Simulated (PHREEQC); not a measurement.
PHREEQC input (ion-association model, phreeqc.dat):

```
SOLUTION 1
  temp 81
  pressure 50
  units mmol/kgw
  pH 7 charge
  N(5) 1.7
  Cl 0.62
  Ca 0.31
END
```

Output (species under 1e-08 mol/kgw left out):

```
Initial solution 1.

-----------------------------Solution composition------------------------------

	Elements           Molality       Moles

	Ca                3.100e-04   3.100e-04
	Cl                6.200e-04   6.200e-04
	N(5)              1.700e-03   1.700e-03

----------------------------Description of solution----------------------------

                                       pH  =   2.795      Charge balance
                                       pe  =   4.000
    Specific Conductance (µS/cm,  81°C)  = 1938
                        Density (g/cm³)  =   0.97347
                               Volume (L)  =   1.02740
                        Activity of water  =   1.000
                 Ionic strength (mol/kgw)  =   2.630e-03
                       Mass of water (kg)  =   1.000e+00
                 Total alkalinity (eq/kg)  =  -1.700e-03
                       Temperature (°C)  =  81.00
                           Pressure (atm)  = 50.00
                  Electrical balance (eq)  =   1.804e-12
 Percent error, 100*(Cat-|An|)/(Cat+|An|)  =   0.00
                               Iterations  =   6
                                  Total H  = 1.110141e+02
                                  Total O  = 5.551132e+01

----------------------------Distribution of species----------------------------

                                               Log       Log       Log    mole V
   Species          Molality    Activity  Molality  Activity     Gamma  cm³/mol

   H+              1.700e-03   1.604e-03    -2.770    -2.795    -0.025      0.00
   H2O             5.551e+01   9.999e-01     1.744    -0.000     0.000     18.51
Ca            3.100e-04
   Ca+2            3.100e-04   2.421e-04    -3.509    -3.616    -0.107    -18.50
Cl            6.200e-04
   Cl-             6.200e-04   5.820e-04    -3.208    -3.235    -0.027     17.37
N(5)          1.700e-03
   NO3-            1.700e-03   1.595e-03    -2.770    -2.797    -0.028     32.04

------------------------------Saturation indices-------------------------------

  Phase               SI** log IAP   log K(354 K,  50 atm)

  H2(g)           -13.82    -16.96   -3.15  H2
  H2O(g)           -0.30     -0.00    0.30  H2O
  O2(g)           -40.14    -43.28   -3.13  O2

**For a gas, SI = log10(fugacity). Fugacity = pressure * phi / 1 atm.
  For ideal gases, phi = 1.
```

Precipitation was switched off in this run. Species that the database lacks are ignored. Under pressure, the constants of complexes without a molar volume in the database are unreliable. Constants without temperature data keep their 25 °C values here. Rows of some solids may be left out of the saturation table. The pe isn't typed and stays at its default of 4, so the indices of metals, sulfur and redox gases mean little. Solids whose constants lack an enthalpy keep their 25 °C log K in the table. Solids without a molar volume get a wrong pressure term in the table.
